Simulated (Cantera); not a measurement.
Feed: 1 mol HMDSO, 6.8 mol N2O, a varied amount of H2, at 1.33 mbar.

Cantera equilibrium calculation (NASA polynomials, part measured and part estimated; ideal gas, pure solids and liquids). Candidate condensed phases: C, C6H6, C7H8, C8H18, H2O, Si, SiC, SiO2, Si2N2O, Si3N4; 151 gas species. The feed counts by its element totals alone. Mutual solubility and eutectic melting of coexisting phases are not modelled. The tables hold silica as quartz up to 1696 K and as liquid above; real silica turns to tridymite and cristobalite and melts near 1996 K. Equilibrium is a limit: real reactors are often held back by kinetics, nucleation or transport.

**Question.** What condenses at these points (T in K, n(H2) in mol): (900, 100); (950, 45); (1100, 67); (1300, 14); (850, 9.1); (1100, 20)?

**Answer.** 
```csv
T (K),n(H2) in mol,condensed phases,Si condensed (%)
900,100,C + SiO2,100.0
950,45,C + SiO2,100.0
1100,67,SiO2 + Si2N2O,100.0
1300,14,SiO2 + Si2N2O,99.9
850,9.1,C + SiO2,100.0
1100,20,C + SiO2 + Si2N2O,100.0
```
